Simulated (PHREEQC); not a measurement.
PHREEQC input (ion-association model, phreeqc.dat):

```
SOLUTION 1
  temp 15
  units mmol/kgw
  pH 7 charge
  N(5) 11.8
  Pb 2.7
END
```

Output (species under 1e-10 mol/kgw left out):

```
Initial solution 1.

-----------------------------Solution composition------------------------------

	Elements           Molality       Moles

	N(5)              1.180e-02   1.180e-02
	Pb                2.700e-03   2.700e-03

----------------------------Description of solution----------------------------

                                       pH  =   2.238      Charge balance
                                       pe  =   4.000
    Specific Conductance (µS/cm,  15°C)  = 2440
                        Density (g/cm³)  =   1.00010
                               Volume (L)  =   1.00119
                        Activity of water  =   1.000
                 Ionic strength (mol/kgw)  =   1.398e-02
                       Mass of water (kg)  =   1.000e+00
                 Total alkalinity (eq/kg)  =  -6.400e-03
                       Temperature (°C)  =  15.00
                  Electrical balance (eq)  =   3.165e-14
 Percent error, 100*(Cat-|An|)/(Cat+|An|)  =   0.00
                               Iterations  =  10
                                  Total H  = 1.110188e+02
                                  Total O  = 5.554162e+01

----------------------------Distribution of species----------------------------

                                               Log       Log       Log    mole V
   Species          Molality    Activity  Molality  Activity     Gamma  cm³/mol

   H+              6.400e-03   5.783e-03    -2.194    -2.238    -0.044      0.00
   H2O             5.551e+01   9.996e-01     1.744    -0.000     0.000     18.03
N(5)          1.180e-02
   NO3-            1.154e-02   1.021e-02    -1.938    -1.991    -0.053     28.45
   PbNO3+          2.593e-04   2.306e-04    -3.586    -3.637    -0.051     (0)
Pb            2.700e-03
   Pb+2            2.441e-03   1.527e-03    -2.612    -2.816    -0.204    -15.21
   PbNO3+          2.593e-04   2.306e-04    -3.586    -3.637    -0.051     (0)
   PbOH+           5.786e-09   5.145e-09    -8.238    -8.289    -0.051     (0)
   Pb2OH+3         5.054e-10   1.759e-10    -9.296    -9.755    -0.459     (0)

------------------------------Saturation indices-------------------------------

  Phase               SI** log IAP   log K(288 K,   1 atm)

  H2(g)           -12.51    -15.58   -3.07  H2
  H2O(g)           -1.77     -0.00    1.77  H2O
  O2(g)           -61.75    -64.56   -2.81  O2
  Pb(OH)2          -6.85      1.66    8.51  Pb(OH)2

**For a gas, SI = log10(fugacity). Fugacity = pressure * phi / 1 atm.
  For ideal gases, phi = 1.
```

Precipitation was switched off in this run. Species that the database lacks are ignored. Rows of some solids may be left out of the saturation table. The pe isn't typed and stays at its default of 4, so the indices of metals, sulfur and redox gases mean little. Solids whose constants lack an enthalpy keep their 25 °C log K in the table.
